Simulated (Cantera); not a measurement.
Source: NASA polynomial tables (part measured, part estimated), evaluated in Cantera. Values are per mole of reaction as written; species without (g) are pure solids or liquids, kept so even where they would boil at 1 bar.

**Question.** Between 1200 and 2550 K, where is each reaction favourable under standard conditions?
- BaO + 2 N(g) ⇌ Ba + N2O(g)

**Answer.** 
- BaO + 2 N(g) ⇌ Ba + N2O(g): ΔG° is -190 kJ at 1200 K and -38 kJ at 2550 K; it stays negative (K > 1). ΔH° is -382 kJ and ΔS° -135 J/K at 2550 K.
